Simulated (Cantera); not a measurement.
A freely propagating, adiabatic, planar premixed flame of 7.75 % C₂H₆, 19.4 % O₂, 72.9 % N₂, equivalence ratio 1.4, unburnt at 450 K and 101000 Pa; mixture-averaged transport, grid criteria slope 0.08 and curve 0.16, no radiation.

Cantera simulation using GRI-Mech 3.0 (53 species, 325 reactions); the numbers are that mechanism's predictions, not measurements. Burning velocities carry a grid error of a few per cent, more on coarse grids.

x: mole fraction of selected species; z is measured from the peak of heat release.

| z (mm) | T (K) | u (m/s) | x C₂H₆ | x O₂ | x N₂O | x H₂ | x C₂H₂ | x CH₂ |
|---|---|---|---|---|---|---|---|---|
| -1.24 | 450 | 0.573 | 0.0773 | 0.193 | <1e-8 | 0.00302 | 1.03e-7 | <1e-8 |
| -0.826 | 454 | 0.580 | 0.0769 | 0.192 | <1e-8 | 0.00811 | 1.73e-6 | <1e-8 |
| -0.620 | 467 | 0.601 | 0.0762 | 0.190 | <1e-8 | 0.0142 | 1.14e-5 | <1e-8 |
| -0.413 | ___ | 0.736 | 0.0728 | 0.180 | <1e-8 | 0.0256 | 0.000121 | <1e-8 |
| -0.207 | ___ | 1.40 | 0.0480 | 0.132 | <1e-8 | 0.0422 | 0.00112 | 5.62e-8 |
| -0.103 | ___ | 2.01 | 0.0191 | 0.0856 | 1.42e-8 | 0.0502 | 0.00259 | 5.54e-6 |
| 0 | ___ | 2.56 | 0.00125 | 0.0392 | 2.23e-8 | 0.0535 | 0.00420 | 7.08e-5 |
| 0.103 | 1967 | 2.83 | 8.93e-6 | 0.0136 | 2.25e-8 | 0.0516 | 0.00226 | 6.62e-5 |
| 0.207 | 2027 | 2.91 | 1.09e-7 | 0.00441 | 1.89e-8 | 0.0506 | 0.000675 | 2.11e-5 |
| 0.413 | 2055 | 2.94 | <1e-8 | 0.000743 | 1.32e-8 | 0.0514 | 5.98e-5 | 1.51e-6 |
| 0.826 | 2071 | 2.96 | <1e-8 | 0.000281 | <1e-8 | 0.0528 | 1.11e-6 | 2.24e-8 |
| 1.65 | 2088 | 2.98 | <1e-8 | 0.000176 | <1e-8 | 0.0533 | <1e-8 | <1e-8 |
| 3.30 | 2106 | 3.00 | <1e-8 | 9.02e-5 | <1e-8 | 0.0536 | <1e-8 | <1e-8 |

Question: What belongs in the gaps?

Answer: 
- -0.413, T (K): 563
- -0.207, T (K): 1027
- -0.103, T (K): 1432
- 0, T (K): 1789
